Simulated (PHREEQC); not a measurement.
PHREEQC input (ion-association model, wateq4f.dat):

```
SOLUTION 1
  temp 50
  units mmol/kgw
  pH 7 charge
  S(6) 2.8
  Zn 1.5
  Cl 0.13
  Ni 0.032
  Na 2.6
END
```

Output (species under 1e-10 mol/kgw left out):

```
Initial solution 1.

-----------------------------Solution composition------------------------------

	Elements           Molality       Moles

	Cl                1.300e-04   1.300e-04
	Na                2.600e-03   2.600e-03
	Ni                3.200e-05   3.200e-05
	S(6)              2.800e-03   2.800e-03
	Zn                1.500e-03   1.500e-03

----------------------------Description of solution----------------------------

                                       pH  =   4.328      Charge balance
                                       pe  =   4.000
                        Activity of water  =   1.000
                 Ionic strength (mol/kgw)  =   8.531e-03
                       Mass of water (kg)  =   1.000e+00
                 Total alkalinity (eq/kg)  =  -6.600e-05
                       Temperature (°C)  =  50.00
                  Electrical balance (eq)  =   1.018e-16
 Percent error, 100*(Cat-|An|)/(Cat+|An|)  =   0.00
                               Iterations  =   7
                                  Total H  = 1.110125e+02
                                  Total O  = 5.551742e+01

----------------------------Distribution of species----------------------------

                                               Log       Log       Log    mole V
   Species          Molality    Activity  Molality  Activity     Gamma  cm³/mol

   H+              5.137e-05   4.699e-05    -4.289    -4.328    -0.039      0.00
   OH-             1.252e-09   1.129e-09    -8.903    -8.947    -0.045     (0)
   H2O             5.551e+01   9.999e-01     1.744    -0.000     0.000     18.23
Cl            1.300e-04
   Cl-             1.292e-04   1.167e-04    -3.889    -3.933    -0.044     (0)
   ZnCl+           7.480e-07   6.759e-07    -6.126    -6.170    -0.044     (0)
   NiCl+           5.517e-09   4.988e-09    -8.258    -8.302    -0.044     (0)
Na            2.600e-03
   Na+             2.576e-03   2.331e-03    -2.589    -2.632    -0.043     (0)
   NaSO4-          2.403e-05   2.180e-05    -4.619    -4.662    -0.042     (0)
Ni            3.200e-05
   Ni+2            2.548e-05   1.702e-05    -4.594    -4.769    -0.175     (0)
   NiSO4           6.510e-06   6.523e-06    -5.186    -5.186     0.001     (0)
   NiCl+           5.517e-09   4.988e-09    -8.258    -8.302    -0.044     (0)
   Ni(SO4)2-2      6.933e-10   4.630e-10    -9.159    -9.334    -0.175     (0)
   NiOH+           2.799e-10   2.530e-10    -9.553    -9.597    -0.044     (0)
S(6)          2.800e-03
   SO4-2           2.393e-03   1.612e-03    -2.621    -2.793    -0.172     (0)
   ZnSO4           3.506e-04   3.513e-04    -3.455    -3.454     0.001     (0)
   NaSO4-          2.403e-05   2.180e-05    -4.619    -4.662    -0.042     (0)
   HSO4-           1.475e-05   1.335e-05    -4.831    -4.875    -0.043     (0)
   NiSO4           6.510e-06   6.523e-06    -5.186    -5.186     0.001     (0)
   Zn(SO4)2-2      5.770e-06   3.853e-06    -5.239    -5.414    -0.175     (0)
   Ni(SO4)2-2      6.933e-10   4.630e-10    -9.159    -9.334    -0.175     (0)
Zn            1.500e-03
   Zn+2            1.143e-03   7.784e-04    -2.942    -3.109    -0.167     (0)
   ZnSO4           3.506e-04   3.513e-04    -3.455    -3.454     0.001     (0)
   Zn(SO4)2-2      5.770e-06   3.853e-06    -5.239    -5.414    -0.175     (0)
   ZnCl+           7.480e-07   6.759e-07    -6.126    -6.170    -0.044     (0)
   ZnOH+           1.156e-07   1.045e-07    -6.937    -6.981    -0.044     (0)

------------------------------Saturation indices-------------------------------

  Phase               SI** log IAP   log K(323 K,   1 atm)

  Bianchite        -4.13     -5.90   -1.77  ZnSO4:6H2O
  Bunsenite        -7.21      3.89   11.09  NiO
  Goslarite        -4.13     -5.90   -1.77  ZnSO4:7H2O
  H2(g)           -16.66    -19.91   -3.25  H2
  H2O(g)           -0.91     -0.00    0.91  H2O
  Halite           -8.20     -6.57    1.63  NaCl
  Mirabilite       -8.02     -8.06   -0.04  Na2SO4:10H2O
  Morenosite       -5.37     -7.56   -2.19  NiSO4:7H2O
  Ni(OH)2          -8.64      3.89   12.53  Ni(OH)2
  Ni4(OH)6SO4     -27.90      4.10   32.00  Ni4(OH)6SO4
  O2(g)           -42.09    -45.12   -3.03  O2
  Retgersite       -5.58     -7.56   -1.98  NiSO4:6H2O
  Thenardite       -7.85     -8.06   -0.21  Na2SO4
  Zincite(c)       -4.35      5.55    9.90  ZnO
  Zincosite        -7.82     -5.90    1.92  ZnSO4
  Zn(OH)2-a        -6.90      5.55   12.45  Zn(OH)2
  Zn(OH)2-b        -6.20      5.55   11.75  Zn(OH)2
  Zn(OH)2-c        -6.65      5.55   12.20  Zn(OH)2
  Zn(OH)2-e        -5.95      5.55   11.50  Zn(OH)2
  Zn(OH)2-g        -6.16      5.55   11.71  Zn(OH)2
  Zn2(OH)2SO4      -7.85     -0.35    7.50  Zn2(OH)2SO4
  Zn2(OH)3Cl      -12.37      2.83   15.20  Zn2(OH)3Cl
  Zn3O(SO4)2      -21.76     -6.26   15.50  ZnO:2ZnSO4
  Zn4(OH)6SO4     -17.66     10.74   28.40  Zn4(OH)6SO4
  Zn5(OH)8Cl2     -27.29     11.21   38.50  Zn5(OH)8Cl2
  ZnCl2           -17.01    -10.97    6.04  ZnCl2
  ZnMetal         -34.78    -11.11   23.67  Zn
  ZnO(a)           -5.76      5.55   11.31  ZnO
  ZnSO4:H2O        -4.73     -5.90   -1.17  ZnSO4:H2O

**For a gas, SI = log10(fugacity). Fugacity = pressure * phi / 1 atm.
  For ideal gases, phi = 1.
```

This is a speciation only: nothing precipitates in the calculation. Complexes and solids missing from the database can't appear. Away from 25 °C the constants follow the database's enthalpies or fits; those with neither stay at their 25 °C values. Rows of some solids may be left out of the saturation table. The pe isn't typed and stays at its default of 4, so the indices of metals, sulfur and redox gases mean little. Solids whose constants lack an enthalpy keep their 25 °C log K in the table.
